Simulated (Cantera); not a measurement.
A freely propagating, adiabatic, planar premixed flame of CH4 : O2 : N2 = 1 : 1.54 : 4.77 (molar parts), unburnt at 400 K and 6.51 atm; mixture-averaged transport, grid criteria slope 0.08 and curve 0.16, no radiation.

Computed with Cantera and GRI-Mech 3.0 (53 species, 325 reactions). Burning velocities carry a grid error of a few per cent, more on coarse grids.

| quantity | before | after |
|---|---|---|
| laminar burning velocity | 28.6 cm/s | 32.5 cm/s |
| thermal thickness | 0.116 mm | 0.109 mm |
| peak x(C2H4) | 0.00178 | 0.00178 |
| peak x(CH2CO) | 0.000442 | 0.000443 |
| peak x(O) | 0.000136 | 0.000154 |
| peak x(H2O2) | 5.82e-5 | 5.66e-5 |

Which change was made?
(A) inlet temperature 400 to 625 K
(B) inlet temperature 400 to 425 K
(C) O2 1.54 to 1.2 parts
(D) CH4 1 to 0.76 parts

B, inlet temperature 400 to 425 K
